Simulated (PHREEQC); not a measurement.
# Copper plating or etch bath

Dissolve 0.0057 mol CuCl2 and 0.0074 mol NaCl per kg of water at 25 °C. Closed to the air; pH follows from the charge balance.

The numbers come from PHREEQC with the ion-association model, wateq4f.dat.

**Question.** Give the saturation index SI = log(IAP/K) of Atacamite (Cu2(OH)3Cl), Tenorite (CuO), Halite (NaCl), before anything precipitates. Which could form?

**Answer.** Atacamite +0.58; Tenorite -0.31; Halite -5.57. Supersaturated: Atacamite. (pH 4.91.)
